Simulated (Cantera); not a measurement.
A perfectly stirred reactor is fed with 7.62 % CH4, 16.2 % O2, 76.2 % N2, equivalence ratio 0.94, at 5.00 bar; it is adiabatic with a 425 K inlet, and is followed from long to short residence time, starting on the burning branch (τ in s: 0.37, 0.12, 0.042, 0.014, 0.0047, 0.0016, 0.00054, 0.00018, 6.1e-05, 2e-05, 6.9e-06).

Detailed kinetics in Cantera: GRI-Mech 3.0 (53 species, 325 reactions).

One state of this run: T (K) = 2015; x CH4 = 6.19e-5; x O2 = 0.0133; x N2O = 5.96e-7; x C2H4 = 8.33e-8; x CH2CO = 8.62e-8; x H2O2 = 3.03e-7; x HO2 = 4.95e-6. x: mole fraction; the columns are a selection and need not sum to one.

Problem. Which value of τ (s) does it belong to?
A. 0.0016
B. 0.37
C. 0.00054
D. 0.014

Solution. A, 0.0016
